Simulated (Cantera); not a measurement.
Input: 1 mol Ti, 0.059 mol O2, 3.3 mol H2, 21 mol NH3, at 0.00680 bar.

Method: chemical equilibrium by Gibbs-energy minimisation in Cantera with the NASA 1993 tables (ideal gas, pure condensed phases). Candidate condensed phases: H2O, Ti, TiN, TiO, TiO2, Ti2O3, Ti3O5, Ti4O7; 27 gas species. Mutual solubility and eutectic melting of coexisting phases are not modelled. TiN: taken at fixed stoichiometry. Condensed phases not in the tables: Magnéli phases beyond Ti4O7. The numbers say what is thermodynamically allowed, not how fast it happens.

x: gas mole fraction; n: condensed amount in mol.

```csv
T (K),x H2,x N2,x H,x H2O,x NH3,x TiO,n TiN(s),n Ti4O7(s),n Ti3O5(s),n Ti2O3(s)
1148,0.776,0.224,7.65e-7,8.76e-5,5.42e-7,<1e-12,0.935,0.0163,0,0
1248,0.776,0.224,4.99e-6,0.000120,3.39e-7,<1e-12,0.932,0,0.0225,0
1348,0.776,0.224,2.47e-5,0.000153,2.27e-7,<1e-12,0.933,0,0.0222,0
1448,0.776,0.224,9.85e-5,0.000188,1.60e-7,3.61e-11,0.927,0,0,0.0365
1548,0.776,0.224,?,?,?,?,0.928,0,0,0.0362
1648,0.775,0.224,?,?,?,?,0.928,0,0,0.0358
1748,0.774,0.224,0.00244,0.000258,7.14e-8,3.59e-7,0.929,0,0,0.0355
```

Complete the blanks.


- 1648, x H: 0.000951
- 1648, x H2O: 0.000236
- 1648, x NH3: 9.06e-8
- 1648, x TiO: 2.45e-8
- 1548, x H: 0.000329
- 1548, x H2O: 0.000213
- 1548, x NH3: 1.18e-7
- 1548, x TiO: 1.17e-9
